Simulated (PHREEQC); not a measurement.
Part of a PHREEQC output (ion-association model, phreeqc.dat) (species under 1e-09 mol/kgw left out):

```
Initial solution 1.

-----------------------------Solution composition------------------------------

	Elements           Molality       Moles

	Cl                8.400e-05   8.400e-05
	F                 4.480e-02   4.480e-02
	N(-3)             3.600e-03   3.600e-03
	Si                1.800e-03   1.800e-03

----------------------------Description of solution----------------------------

                                       pH  =   2.326      Charge balance
                                       pe  =   4.000
    Specific Conductance (µS/cm,  25°C)  = 2175
                        Density (g/cm³)  =   0.99974
                               Volume (L)  =   1.00126
                        Activity of water  =   0.999
                 Ionic strength (mol/kgw)  =   1.058e-02
                       Mass of water (kg)  =   1.000e+00
                 Total alkalinity (eq/kg)  =  -4.128e-02
                       Temperature (°C)  =  25.00
                           Pressure (atm)  = 50.00
                  Electrical balance (eq)  =  -8.049e-14
 Percent error, 100*(Cat-|An|)/(Cat+|An|)  =  -0.00
                               Iterations  =  11
                                  Total H  = 1.110609e+02
                                  Total O  = 5.550622e+01

----------------------------Distribution of species----------------------------

                                               Log       Log       Log    mole V
   Species          Molality    Activity  Molality  Activity     Gamma  cm³/mol

   H+              5.179e-03   4.722e-03    -2.286    -2.326    -0.040      0.00
   H2O             5.551e+01   9.992e-01     1.744    -0.000     0.000     18.03
Cl            8.400e-05
   Cl-             8.400e-05   7.548e-05    -4.076    -4.122    -0.046     18.17
F             4.480e-02
   HF              2.841e-02   2.848e-02    -1.546    -1.545     0.001     12.60
   F-              4.604e-03   4.134e-03    -2.337    -2.384    -0.047     -1.11
   SiF6-2          1.800e-03   1.192e-03    -2.745    -2.924    -0.179     42.67
   HF2-            4.914e-04   4.422e-04    -3.309    -3.354    -0.046     22.14
N(-3)         3.600e-03
   NH4+            3.600e-03   3.221e-03    -2.444    -2.492    -0.048     18.11
Si            1.800e-03
   SiF6-2          1.800e-03   1.192e-03    -2.745    -2.924    -0.179     42.67

------------------------------Saturation indices-------------------------------

  Phase               SI** log IAP   log K(298 K,  50 atm)

  Chalcedony       -5.89     -9.44   -3.55  SiO2
  H2(g)           -12.70    -15.83   -3.13  H2
  H2O(g)           -1.49     -0.00    1.49  H2O
  NH3(g)          -11.19     -9.42    1.77  NH3
  O2(g)           -57.85    -60.77   -2.92  O2
  Quartz           -5.46     -9.44   -3.97  SiO2
  SiO2(a)          -6.71     -9.44   -2.73  SiO2

**For a gas, SI = log10(fugacity). Fugacity = pressure * phi / 1 atm.
  For ideal gases, phi = 1.
```

Q: What share of the F does its main species hold, and what mean charge does dissolved F carry?

A: HF holds 63 % of the F; over all its species the charge per F is -0.19.

This is a speciation only: nothing precipitates in the calculation. Complexes and solids missing from the database can't appear. Under pressure, the constants of complexes without a molar volume in the database are unreliable. SiF6-2 is the database's only silicon fluoride. Rows of some solids may be left out of the saturation table. The pe isn't typed and stays at its default of 4, so the indices of metals, sulfur and redox gases mean little. The printed conductance leaves out ions that have no diffusion coefficient in the database. Solids without a molar volume get a wrong pressure term in the table.
